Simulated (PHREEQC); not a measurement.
Part of a PHREEQC output (ion-association model, phreeqc.dat) (species under 1e-09 mol/kgw left out):

```
Initial solution 1.

-----------------------------Solution composition------------------------------

	Elements           Molality       Moles

	Al                1.700e-02   1.700e-02
	Br                1.900e-03   1.900e-03
	Cl                7.500e-02   7.500e-02
	Cu(2)             1.200e-02   1.200e-02

----------------------------Description of solution----------------------------

                                       pH  =   2.801      Charge balance
                                       pe  =   4.000
    Specific Conductance (µS/cm,  25°C)  = 7811
                        Density (g/cm³)  =   1.00064
                               Volume (L)  =   1.00339
                        Activity of water  =   0.998
                 Ionic strength (mol/kgw)  =   1.381e-01
                       Mass of water (kg)  =   1.000e+00
                 Total alkalinity (eq/kg)  =  -1.900e-03
                       Temperature (°C)  =  25.00
                  Electrical balance (eq)  =   2.340e-15
 Percent error, 100*(Cat-|An|)/(Cat+|An|)  =   0.00
                               Iterations  =  13
                                  Total H  = 1.110144e+02
                                  Total O  = 5.550626e+01

----------------------------Distribution of species----------------------------

                                               Log       Log       Log    mole V
   Species          Molality    Activity  Molality  Activity     Gamma  cm³/mol

   H+              1.947e-03   1.581e-03    -2.711    -2.801    -0.090      0.00
   H2O             5.551e+01   9.982e-01     1.744    -0.001     0.000     18.07
Al            1.700e-02
   Al+3            1.695e-02   2.609e-03    -1.771    -2.584    -0.813    -40.98
   AlOH+2          4.684e-05   1.635e-05    -4.329    -4.786    -0.457    -27.03
   Al(OH)2+        1.052e-07   8.090e-08    -6.978    -7.092    -0.114     (0)
Br            1.900e-03
   Br-             1.900e-03   1.380e-03    -2.721    -2.860    -0.139     24.87
Cl            7.500e-02
   Cl-             7.415e-02   5.510e-02    -1.130    -1.259    -0.129     18.39
   CuCl+           8.109e-04   6.048e-04    -3.091    -3.218    -0.127      1.02
   CuCl2           1.734e-05   1.790e-05    -4.761    -4.747     0.014     31.02
   CuCl3-          4.691e-09   3.499e-09    -8.329    -8.456    -0.127     (0)
Cu(2)         1.200e-02
   Cu+2            1.117e-02   4.078e-03    -1.952    -2.390    -0.438    -25.87
   CuCl+           8.109e-04   6.048e-04    -3.091    -3.218    -0.127      1.02
   CuCl2           1.734e-05   1.790e-05    -4.761    -4.747     0.014     31.02
   CuOH+           3.451e-08   2.574e-08    -7.462    -7.589    -0.127     (0)
   CuCl3-          4.691e-09   3.499e-09    -8.329    -8.456    -0.127     (0)

------------------------------Saturation indices-------------------------------

  Phase               SI** log IAP   log K(298 K,   1 atm)

  Al(OH)3(a)       -4.98      5.82   10.80  Al(OH)3
  Gibbsite         -2.29      5.82    8.11  Al(OH)3
  H2(g)           -13.65    -16.75   -3.10  H2
  H2O(g)           -1.50     -0.00    1.50  H2O
  O2(g)           -55.99    -58.88   -2.89  O2

**For a gas, SI = log10(fugacity). Fugacity = pressure * phi / 1 atm.
  For ideal gases, phi = 1.
```

Problem. What share of the Cu does its main species hold, and what mean charge does dissolved Cu carry?

Solution. Cu+2 holds 93 % of the Cu; over all its species the charge per Cu is 1.93.

No solid was allowed to form. Species that the database lacks are ignored. Rows of some solids may be left out of the saturation table. The pe isn't typed and stays at its default of 4, so the indices of metals, sulfur and redox gases mean little.
